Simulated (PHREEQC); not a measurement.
0.2 mol of Hematite (Fe2O3) is brought to equilibrium with 1 kg of water, at 20 °C under several pressures of CO2. O2 is buffered at 0.21 atm. Names ending in (a), (am) or -a are amorphous solids. The run lets Hematite, Fe(OH)3(a) precipitate or redissolve, and no other solid.

Computed with PHREEQC (ion-association model, phreeqc.dat).

```
log pCO2 (atm)    pH  dissolved Fe (mol/kgw)  CO2 (mol/kgw)
--------------  ----  ----------------------  -------------
-5              6.39                1.04e-14        3.92e-7
-4.5            6.14                1.67e-14        1.24e-6
-4              5.89                2.80e-14        3.92e-6
-3              5.39                8.49e-14        3.92e-5
-2.5            5.14                1.51e-13       0.000124
-2              4.89                2.73e-13       0.000392
-1              4.39                9.46e-13        0.00391
-0.5            4.14                1.86e-12         0.0124
0               3.90                3.89e-12         0.0389
```
